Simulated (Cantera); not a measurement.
Cantera run:

```python
import numpy as np
import cantera as ct

gas_names = """
    OH Hg H2O
""".split()
cond_names = """
    HgO(s)
""".split()


# ... load() reads the species with a 1 bar reference pressure and builds the phases ...
species = {s.name: s for s in load("nasa_gas.yaml", gas_names) + load("nasa_condensed.yaml", cond_names)}
# Each term lists the table entries of one substance; the one whose range holds T is used.
reactions = {
    '2 OH(g) + Hg(g) = H2O(g) + HgO':
        [(-2, ['OH']), (-1, ['Hg']), (1, ['H2O']), (1, ['HgO(s)'])],
}


def pick(names, T):
    return next(species[n] for n in names if species[n].thermo.min_temp <= T <= species[n].thermo.max_temp)


results = []
for label, terms in reactions.items():
    print(label)
    print("     T/K   dH/kJ  dS/(J/K)   dG/kJ   log10 K")
    for T in [375, 400, 425, 450, 475, 500]:
        used = [(nu, pick(names, T)) for nu, names in terms]
        dH = sum(nu * s.thermo.h(T) for nu, s in used) / 1e6
        dS = sum(nu * s.thermo.s(T) for nu, s in used) / 1e3
        dG = dH - T * dS / 1e3
        logK = -dG * 1e6 / (ct.gas_constant * T * np.log(10))
        results.append((label, T, dH, dS, dG, logK, [s.name for _, s in used]))
        print(f"{T:8g} {dH:8.1f} {dS:8.1f} {dG:8.1f} {logK:8.2f}")
```

Result:

```
2 OH(g) + Hg(g) = H2O(g) + HgO
     T/K   dH/kJ  dS/(J/K)   dG/kJ   log10 K
     375   -472.7   -283.5   -366.4    51.04
     400   -472.7   -283.4   -359.3    46.92
     425   -472.6   -283.2   -352.2    43.29
     450   -472.5   -282.9   -345.2    40.07
     475   -472.4   -282.7   -338.1    37.18
     500   -472.2   -282.3   -331.0    34.58
```

Standard-state values (1 bar) from the NASA 1993 polynomials, evaluated with Cantera. Condensed species are held in their standard states even where they would react or evaporate.
